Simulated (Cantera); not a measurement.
An isothermal, constant-pressure homogeneous reactor starts with C₂H₄ : O₂ : N₂ = 0.02 : 0.013 : 1 (molar parts), at 1575 K and 10.0 bar.

Cantera simulation using GRI-Mech 3.0 (53 species, 325 reactions); the numbers are that mechanism's predictions, not measurements. GRI-Mech 3.0 was tuned for natural gas; its chemistry of ethylene as a main component is partial and can be far from experiment. GRI-Mech 3.0 stops at C3 and has no aromatics, soot or wall deposition, so with more carbon than oxygen in the feed, carbon stays in small species such as C2H2 where larger ones or solid carbon would form.

x: mole fraction; the columns are a selection and need not sum to one.

| t (s) | x C₂H₄ | x O₂ | x CH₂ | x HO₂ | x CO₂ | x OH |
|---|---|---|---|---|---|---|
| 3.00e-6 | 0.0194 | 0.0126 | 7.30e-11 | 1.29e-7 | 1.67e-10 | 2.20e-8 |
| 1.61e-5 | 0.0108 | 0.00734 | 9.26e-6 | 3.14e-5 | 0.000216 | 2.89e-5 |
| 8.66e-5 | 0.00412 | 0.00237 | 1.19e-6 | 3.10e-6 | 0.000607 | 1.92e-6 |
| 0.000465 | (withheld) | (withheld) | (withheld) | (withheld) | (withheld) | (withheld) |
| 0.00250 | 0.000317 | 0.000204 | 1.81e-8 | 6.41e-8 | 0.000906 | 6.38e-8 |
| 0.0134 | 0.000210 | 1.73e-5 | 1.80e-9 | 3.23e-9 | 0.00103 | 2.76e-8 |
| 0.0721 | 0.000217 | 8.92e-10 | 8.89e-10 | <1e-12 | 0.00133 | 2.36e-8 |
| 0.387 | 0.000239 | <1e-12 | 6.70e-10 | <1e-12 | 0.00165 | 2.01e-8 |
| 2.08 | 0.000249 | <1e-12 | 4.18e-10 | <1e-12 | 0.00118 | 1.32e-8 |
| 11.2 | 0.000234 | <1e-12 | 2.05e-10 | <1e-12 | (withheld) | (withheld) |
| 60.0 | 0.000223 | <1e-12 | 1.61e-10 | <1e-12 | 1.37e-6 | 1.31e-11 |

### Question
Some entries are withheld; supply them.

### Answer

- 0.000465, x C₂H₄: 0.00129
- 0.000465, x O₂: 0.000775
- 0.000465, x CH₂: 1.72e-7
- 0.000465, x HO₂: 5.04e-7
- 0.000465, x CO₂: 0.000788
- 0.000465, x OH: 2.76e-7
- 11.2, x CO₂: 0.000314
- 11.2, x OH: 3.10e-9
